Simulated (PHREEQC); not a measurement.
Model water analysis in mg/L, 20 °C, pH 2.54, pe 11.1:

| constituent | mg/L |
|---|---|
| Na | 174 |
| K | 28.7 |
| Ca | 158 |
| Mg | 30.1 |
| Cl | 134 |
| S(6) as SO4 | 1020 |
| Br | 2.34 |
| Sr | 0.388 |

Valence states are taken as typed.

The numbers come from PHREEQC with the ion-association model, wateq4f.dat.

Each row changes one thing in this solution. This is a speciation only: nothing precipitates in the calculation.

| case | ionic strength (mol/kgw) | SO4-2 (mol/kgw) | Ca+2 (mol/kgw) | HSO4- (mol/kgw) | CaSO4 (mol/kgw) | Mg+2 (mol/kgw) | SI of Gypsum (CaSO4:2H2O) | SI of Celestite (SrSO4) |
|---|---|---|---|---|---|---|---|---|
| as made | 0.0310 | 0.00771 | 0.00278 | 0.00121 | 0.00114 | 0.000854 | -0.64 | -1.54 |
| temperature from 20 to 65 °C at the same typed pH | 0.0276 | 0.00591 | 0.00271 | (withheld) | 0.00119 | 0.000642 | (withheld) | -1.49 |
| Sr from 0.388 to 1.16 mg/L | 0.0310 | 0.00771 | 0.00278 | 0.00121 | 0.00114 | 0.000854 | -0.64 | (withheld) |
| all concentrations times 3 at the same typed pH | 0.0833 | 0.0218 | 0.00705 | 0.00277 | 0.00473 | 0.00213 | -0.02 | -0.91 |

**Question.** What belongs in the gaps?

**Answer.** 
- temperature from 20 to 65 °C at the same typed pH, HSO4- (mol/kgw): 0.00272
- temperature from 20 to 65 °C at the same typed pH, SI of Gypsum (CaSO4:2H2O): -0.69
- Sr from 0.388 to 1.16 mg/L, SI of Celestite (SrSO4): -1.06

Complexes and solids missing from the database can't appear. At this temperature some constants are extrapolated from 25 °C, and those without enthalpy data are left unchanged.
